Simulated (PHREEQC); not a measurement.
A solution holds 0.0016 mol HF, 4.1e-05 mol (CH3)4NF, 4.5e-05 mol H2SO4 and 4.9e-05 mol H3PO4 per kg of water, at 25 °C. Closed to the air; pH follows from the charge balance.

Equilibrium calculation in PHREEQC: ion-association model, phreeqc.dat.

No solid was allowed to form.

Task: Order these F species by the share of F that they hold, largest first: HF, F-, HF2-.

Result: HF (54 %), F- (46 %), HF2- (0.31 %)

The pH is 3.09 and the ionic strength 0.000925 mol/kgw. Complexes and solids missing from the database can't appear. (CH3)4N+ isn't in the database: it is added as a free cation with an ion size of 4 Å.
